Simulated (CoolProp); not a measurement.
The fluid at 293.15 K and 6.14 MPa flows at 0.67 m/s in a round tube of 6 mm bore and 45 µm roughness, fully developed (64/Re and Nu = 3.66 if laminar; Colebrook and Gnielinski if turbulent). The same conditions are run with several fluids, on thermodynamics alone (safety and materials aside).

Model: reference Helmholtz-energy equation of state of each fluid (R142b: Lemmon 2006; R125: Lemmon 2005; n-butane: Bücker 2006; n-dodecane: Lemmon 2004; R236FA: Pan 2012), in CoolProp.

Question: Rank R142b, R125, n-butane, n-dodecane, R236FA by Reynolds number, highest first.

Answer: R125 (29000), R142b (17500), R236FA (16700), n-butane (13200), n-dodecane (1890)

```csv
fluid,Darcy friction factor,pressure drop (Pa/m),heat-transfer coefficient (W/(m² K)),mass flow (kg/h)
R142b,0.0382,1630,1920,77.9
R125,0.0368,1750,2310,86.6
n-butane,0.0392,862,1850,40.1
n-dodecane,0.0339,956,84.5,51.4
R236FA,0.0383,2010,1840,95.6
```

Transport values come from each fluid's own correlations; those of R142b, R236FA are estimates that may be off by 10 % or more.
